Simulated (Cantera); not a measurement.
Reactions in the system C-K-S

Cantera with NASA thermochemical tables; ideal gases at 1 bar, condensed phases pure. Values are per mole of reaction as written; species without (g) are pure solids or liquids, kept so even where they would boil at 1 bar.

2 K + S → K2S

| T (K) | ΔH° (kJ) | ΔS° (J/K) | ΔG° (kJ) | log10 K | condensed phases |
|---|---|---|---|---|---|
| 300 | -376.6 | -46.2 | -362.7 | 63.15 | K(s), S(s), K2S(s) |
| 698 | -389.5 | -78.8 | -334.5 | 25.03 | K(l), S(l), K2S(s) |
| 748 | -389.8 | -79.2 | -330.6 | 23.08 | K(l), S(l), K2S(s) |
| 798 | -390.1 | -79.6 | -326.6 | 21.38 | K(l), S(l), K2S(s) |
| 848 | -390.2 | -79.7 | -322.6 | 19.87 | K(l), S(l), K2S(s) |
| 898 | -390.0 | -79.5 | -318.6 | 18.53 | K(l), S(l), K2S(s) |
| 948 | -389.1 | -78.5 | -314.7 | 17.34 | K(l), S(l), K2S(s) |
| 998 | -386.9 | -76.2 | -310.8 | 16.27 | K(l), S(l), K2S(s) |
| 1048 | -382.8 | -72.3 | -307.1 | 15.31 | K(l), S(l), K2S(s) |

4 K(g) + CS2(g) → 2 K2S + C

```csv
T (K),ΔH° (kJ),ΔS° (J/K),ΔG° (kJ),log10 K
300,-1226.0,-642.9,-1033.1,179.88
698,-1210.6,-611.6,-783.7,58.64
748,-1208.2,-608.4,-753.2,52.59
798,-1205.8,-605.2,-722.8,47.31
848,-1202.9,-601.7,-692.7,42.67
898,-1199.1,-597.4,-662.7,38.55
948,-1193.9,-591.7,-632.9,34.87
998,-1186.1,-583.7,-603.5,31.59
1048,-1174.7,-572.6,-574.6,28.64
```

CS2(g) + 4 K → C + 2 K2S

| T (K) | ΔH° (kJ) | ΔS° (J/K) | ΔG° (kJ) | log10 K | condensed phases |
|---|---|---|---|---|---|
| 300 | -870.1 | -260.4 | -791.9 | 137.88 | K(s), C(graphite), K2S(s) |
| 698 | -879.8 | -290.8 | -676.8 | 50.65 | K(l), C(graphite), K2S(s) |
| 748 | -879.2 | -290.1 | -662.3 | 46.25 | K(l), C(graphite), K2S(s) |
| 798 | -878.6 | -289.2 | -647.8 | 42.40 | K(l), C(graphite), K2S(s) |
| 848 | -877.5 | -287.9 | -633.4 | 39.01 | K(l), C(graphite), K2S(s) |
| 898 | -875.6 | -285.8 | -619.0 | 36.01 | K(l), C(graphite), K2S(s) |
| 948 | -872.2 | -282.1 | -604.8 | 33.32 | K(l), C(graphite), K2S(s) |
| 998 | -866.4 | -276.1 | -590.8 | 30.92 | K(l), C(graphite), K2S(s) |
| 1048 | -857.1 | -267.0 | -577.3 | 28.77 | K(l), C(graphite), K2S(s) |
